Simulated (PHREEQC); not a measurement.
PHREEQC input (Pitzer model, pitzer.dat):

```
SOLUTION 1
  temp 25
  units mol/kgw
  pH 7 charge
  Br 4
  Na 4
  Cl 3.62
  Ba 0.61
  Mg 1.2
END
```

Output (species under 1e-08 mol/kgw left out):

```
Initial solution 1.

-----------------------------Solution composition------------------------------

	Elements           Molality       Moles

	Ba                6.100e-01   6.100e-01
	Br                4.000e+00   4.000e+00
	Cl                3.620e+00   3.620e+00
	Mg                1.200e+00   1.200e+00
	Na                4.000e+00   4.000e+00

----------------------------Description of solution----------------------------

                                       pH  =   4.410      Charge balance
                                       pe  =   4.000
    Specific Conductance (µS/cm,  25°C)  = 197062
                        Density (g/cm³)  =   1.41422
                               Volume (L)  =   1.16874
                        Activity of water  =   0.666
                 Ionic strength (mol/kgw)  =   9.430e+00
                       Mass of water (kg)  =   1.000e+00
                 Total alkalinity (eq/kg)  =   3.642e-16
                       Temperature (°C)  =  25.00
                  Electrical balance (eq)  =   1.112e-12
 Percent error, 100*(Cat-|An|)/(Cat+|An|)  =   0.00
                               Iterations  =  14
                         Gamma iterations  =   6
                      Osmotic coefficient  =   1.68123
                         Density of water  =   0.99704
                                  Total H  = 1.110124e+02
                                  Total O  = 5.550622e+01

----------------------------Distribution of species----------------------------

                                                    MacInnes  MacInnes
                                MacInnes       Log       Log       Log    mole V
   Species          Molality    Activity  Molality  Activity     Gamma  cm³/mol

   H+              2.308e-06   3.892e-05    -5.637    -4.410     1.227      0.00
   H2O             5.551e+01   6.658e-01     1.744    -0.177     0.000     18.07
Ba            6.100e-01
   Ba+2            6.100e-01   7.809e-01    -0.215    -0.107     0.107     -3.19
Br            4.000e+00
   Br-             4.000e+00   5.266e+00     0.602     0.721     0.119     26.31
Cl            3.620e+00
   Cl-             3.620e+00   2.547e+00     0.559     0.406    -0.153     20.53
Mg            1.200e+00
   Mg+2            1.200e+00   4.028e+01     0.079     1.605     1.526    -16.30
   MgOH+           2.306e-06   1.070e-06    -5.637    -5.971    -0.334     (0)
Na            4.000e+00
   Na+             4.000e+00   1.120e+01     0.602     1.049     0.447      1.93

------------------------------Saturation indices-------------------------------

  Phase               SI** log IAP   log K(298 K,   1 atm)

  Bischofite       -3.24      1.36    4.59  MgCl2:6H2O
  Brucite          -7.04    -17.92  -10.88  Mg(OH)2
  H2O(g)           -1.68     -0.18    1.50  H2O
  Halite           -0.13      1.46    1.58  NaCl
  MgCl2_2H2O      -12.49      2.06   14.56  MgCl2:2H2O
  MgCl2_4H2O       -5.27      1.71    6.98  MgCl2:4H2O

**For a gas, SI = log10(fugacity). Fugacity = pressure * phi / 1 atm.
  For ideal gases, phi = 1.
```

This is a speciation only: nothing precipitates in the calculation. Species that the database lacks are ignored. Rows of some solids may be left out of the saturation table. The pe isn't typed and stays at its default of 4, so the indices of metals, sulfur and redox gases mean little.
